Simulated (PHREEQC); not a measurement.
Solution (25 °C): 100 mmol/kgw NaOH, 4.3 mmol/kgw NaAlO2 and 46 mmol/kgw Na2CO3. Closed to the air; pH follows from the charge balance.

The numbers come from PHREEQC with the ion-association model, wateq4f.dat.

Task: Give the saturation index SI = log(IAP/K) of Nahcolite (NaHCO3), Natron (Na2CO3:10H2O), Gibbsite (Al(OH)3), Boehmite (AlOOH), Al(OH)3(a) (Al(OH)3), before anything precipitates. Which could form?

Result: Nahcolite -5.01; Natron -2.64; Gibbsite -0.80; Boehmite -1.27; Al(OH)3(a) -3.49. All of them are undersaturated. (pH 12.85.)
